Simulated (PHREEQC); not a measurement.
PHREEQC input (Pitzer model, pitzer.dat):

```
SOLUTION 1
  temp 25
  units mol/kgw
  pH 7 charge
  Si 0.00094
END
```

Output (species under 1e-08 mol/kgw left out):

```
Initial solution 1.

-----------------------------Solution composition------------------------------

	Elements           Molality       Moles

	Si                9.400e-04   9.400e-04

----------------------------Description of solution----------------------------

                                       pH  =   6.414      Charge balance
                                       pe  =   4.000
    Specific Conductance (µS/cm,  25°C)  = 0
                        Density (g/cm³)  =   0.99708
                               Volume (L)  =   1.00301
                        Activity of water  =   1.000
                 Ionic strength (mol/kgw)  =   3.859e-07
                       Mass of water (kg)  =   1.000e+00
                 Total alkalinity (eq/kg)  =   7.008e-21
                       Temperature (°C)  =  25.00
                  Electrical balance (eq)  =  -7.008e-21
 Percent error, 100*(Cat-|An|)/(Cat+|An|)  =  -0.00
                               Iterations  =   6
                         Gamma iterations  =   2
                      Osmotic coefficient  =   1.00000
                         Density of water  =   0.99704
                                  Total H  = 1.110162e+02
                                  Total O  = 5.550998e+01

----------------------------Distribution of species----------------------------

                                                    MacInnes  MacInnes
                                MacInnes       Log       Log       Log    mole V
   Species          Molality    Activity  Molality  Activity     Gamma  cm³/mol

   H+              3.859e-07   3.856e-07    -6.414    -6.414    -0.000      0.00
   OH-             2.627e-08   2.625e-08    -7.581    -7.581    -0.000     -4.14
   H2O             5.551e+01   1.000e+00     1.744    -0.000     0.000     18.07
Si            9.400e-04
   H4SiO4          9.396e-04   9.396e-04    -3.027    -3.027     0.000     52.08
   H3SiO4-         3.596e-07   3.593e-07    -6.444    -6.445    -0.000     27.94

------------------------------Saturation indices-------------------------------

  Phase               SI** log IAP   log K(298 K,   1 atm)

  Chalcedony        0.52     -3.03   -3.55  SiO2
  H2O(g)           -1.50     -0.00    1.50  H2O
  Quartz            0.95     -3.03   -3.98  SiO2
  SiO2(a)          -0.37     -3.03   -2.66  SiO2

**For a gas, SI = log10(fugacity). Fugacity = pressure * phi / 1 atm.
  For ideal gases, phi = 1.
```

This is a speciation only: nothing precipitates in the calculation. Rows of some solids may be left out of the saturation table. The pe isn't typed and stays at its default of 4, so the indices of metals, sulfur and redox gases mean little. The printed conductance leaves out ions that have no diffusion coefficient in the database.
